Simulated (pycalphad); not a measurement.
All values are pycalphad results on the COST 507 light-alloy database (1999) (1 atm), not direct measurements. The database dates from 1999; later assessments differ in places, in temperatures and in the compounds included. Diffusion is slow at the low end, where real alloys seldom reach equilibrium.

# Si-85.59Ti (wt.%): equilibrium cooling sequence

```tsv
T (K)	phases above	phases below
2034.6	liquid	liquid + SI3TI5
1613 ± 1	liquid + SI3TI5	bcc + SI3TI5
1443.2	bcc + SI3TI5	bcc + SITI3
1139.4	bcc + SITI3	hcp + SITI3
```

Changes were sought between steps of 75 K, so a narrower field can be missed.

Database names, with the compositions (at.%) that they take in these runs: SI3TI5: Ti 63 Si 36; SITI3: Ti 75 Si 25.
